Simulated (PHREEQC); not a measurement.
Dissolve 0.0027 mol HCl, 0.0051 mol CuSO4 and 0.26 mol MnSO4 per kg of water at 30 °C. Closed to the air; pH follows from the charge balance.

Equilibrium calculation in PHREEQC: ion-association model, wateq4f.dat.

Question: Give the saturation index SI = log(IAP/K) of Tenorite (CuO), Chalcanthite (CuSO4:5H2O), Cu(OH)2 (Cu(OH)2), before anything precipitates. Which could form?

Answer: Tenorite -4.07; Chalcanthite -2.23; Cu(OH)2 -5.09. All of them are undersaturated. (pH 3.31.)
